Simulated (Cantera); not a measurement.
An adiabatic, constant-volume homogeneous reactor starts with CH₄ : O₂ : N₂ = 1 : 4.55 : 17.1 (molar parts), at 1100 K and 1.78 atm. Integrator tolerance rtol = 1e-08.

Computed with Cantera and GRI-Mech 3.0 (53 species, 325 reactions).

```json
[
 {"quantity": "time of steepest temperature rise", "before": "75.1 ms", "after": "60.2 ms"},
 {"quantity": "temperature at 10.0 s", "before": "2248 K", "after": "1873 K"},
 {"quantity": "equilibrium temperature", "before": "2248 K", "after": "1869 K"},
 {"quantity": "x(CH₄) at 10.0 s", "before": "<1e-12 (gas-phase equilibrium <1e-12)", "after": "<1e-12 (gas-phase equilibrium <1e-12)"},
 {"quantity": "x(O₂) at 10.0 s", "before": "0.107 (gas-phase equilibrium 0.107)", "after": "0.148 (gas-phase equilibrium 0.147)"},
 {"quantity": "x(CH₂O) at 10.0 s", "before": "<1e-12 (gas-phase equilibrium <1e-12)", "after": "<1e-12 (gas-phase equilibrium <1e-12)"},
 {"quantity": "x(H₂O₂) at 10.0 s", "before": "2.09e-7 (gas-phase equilibrium 2.09e-7)", "after": "4.36e-8 (gas-phase equilibrium 4.27e-8)"},
 {"quantity": "x(C₂H₄) at 10.0 s", "before": "<1e-12 (gas-phase equilibrium <1e-12)", "after": "<1e-12 (gas-phase equilibrium <1e-12)"}
]
```

Task: What was changed between the two runs?
A) pressure from 1.78 atm to 4.93 atm
B) initial temperature 1100 to 975 K
C) O2 4.55 to 2.6 parts
D) CH4 1 to 0.61 parts

Result: D, CH4 1 to 0.61 parts
